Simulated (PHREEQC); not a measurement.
Ca(OH)2 is added in steps, without added water, to 1 kg of water holding 38 mmol/kgw KOH and 0.94 mmol/kgw NaAlO2, at 45 °C. O2 is buffered at 0.21 atm. CO2 from the air is kept out. Only these solids could form: Portlandite, Boehmite.

Base run: PHREEQC, ion-association model, wateq4f.dat. Each further column changes one thing. The table gives CaOH+ (mol/kgw).

| Ca(OH)2 added (mol) | base | 0.0018 mol/kgw NaCl added | KOH from 0.038 to 0.057 mol/kgw | temperature from 45 to 15 °C | no solid may form |
|---|---|---|---|---|---|
| 0 | 0 | 0 | 0 | 0 | 0 |
| 0.011 | 0.000476 | 0.000478 | 0.000376 | 0.00517 | 0.00101 |
| 0.022 | 0.000476 | 0.000478 | 0.000376 | 0.00736 | 0.00238 |
| 0.0385 | 0.000476 | 0.000478 | 0.000376 | 0.00736 | 0.00499 |
| 0.0495 | 0.000476 | 0.000478 | 0.000376 | 0.00736 | 0.00703 |
| 0.0605 | 0.000476 | 0.000478 | 0.000376 | 0.00736 | 0.00929 |
| 0.0715 | 0.000476 | 0.000478 | 0.000376 | 0.00736 | 0.0118 |
| 0.088 | 0.000476 | 0.000478 | 0.000376 | 0.00736 | 0.0158 |
| 0.099 | 0.000476 | 0.000478 | 0.000376 | 0.00736 | 0.0187 |
| 0.11 | 0.000476 | 0.000478 | 0.000376 | 0.00736 | 0.0218 |

Away from 25 °C the constants follow the database's enthalpies or fits; those with neither stay at their 25 °C values.  In at least one series the solution becomes supersaturated in solids that the run did not let form, among them Portlandite. Solids allowed in the column '0.0018 mol/kgw NaCl added': Portlandite, Boehmite, Halite.
